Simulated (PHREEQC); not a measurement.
PHREEQC input (ion-association model, phreeqc.dat):

```
SOLUTION 1
  temp 25
  units mmol/kgw
  pH 7 charge
  K 6.7
  Si 0.04
END
```

Output (species under 1e-10 mol/kgw left out):

```
Initial solution 1.

-----------------------------Solution composition------------------------------

	Elements           Molality       Moles

	K                 6.700e-03   6.700e-03
	Si                4.000e-05   4.000e-05

----------------------------Description of solution----------------------------

                                       pH  =  11.780      Charge balance
                                       pe  =   4.000
    Specific Conductance (µS/cm,  25°C)  = 1706
                        Density (g/cm³)  =   0.99739
                               Volume (L)  =   1.00300
                        Activity of water  =   1.000
                 Ionic strength (mol/kgw)  =   6.702e-03
                       Mass of water (kg)  =   1.000e+00
                 Total alkalinity (eq/kg)  =   6.700e-03
                       Temperature (°C)  =  25.00
                  Electrical balance (eq)  =   8.674e-19
 Percent error, 100*(Cat-|An|)/(Cat+|An|)  =   0.00
                               Iterations  =  10
                                  Total H  = 1.110192e+02
                                  Total O  = 5.551304e+01

----------------------------Distribution of species----------------------------

                                               Log       Log       Log    mole V
   Species          Molality    Activity  Molality  Activity     Gamma  cm³/mol

   OH-             6.658e-03   6.098e-03    -2.177    -2.215    -0.038     -4.05
   H2O             5.551e+01   9.998e-01     1.744    -0.000     0.000     18.07
K             6.700e-03
   K+              6.700e-03   6.138e-03    -2.174    -2.212    -0.038      9.05
Si            4.000e-05
   H3SiO4-         3.763e-05   3.450e-05    -4.424    -4.462    -0.038     28.02
   H2SiO4-2        1.979e-06   1.414e-06    -5.704    -5.849    -0.146     (0)
   H4SiO4          3.877e-07   3.883e-07    -6.411    -6.411     0.001     52.08

------------------------------Saturation indices-------------------------------

  Phase               SI** log IAP   log K(298 K,   1 atm)

  Chalcedony       -2.86     -6.41   -3.55  SiO2
  H2(g)           -31.61    -34.71   -3.10  H2
  H2O(g)           -1.50     -0.00    1.50  H2O
  O2(g)           -20.07    -22.96   -2.89  O2
  Quartz           -2.43     -6.41   -3.98  SiO2
  SiO2(a)          -3.70     -6.41   -2.71  SiO2

**For a gas, SI = log10(fugacity). Fugacity = pressure * phi / 1 atm.
  For ideal gases, phi = 1.
```

This is a speciation only: nothing precipitates in the calculation. Rows of some solids may be left out of the saturation table. The pe isn't typed and stays at its default of 4, so the indices of metals, sulfur and redox gases mean little.
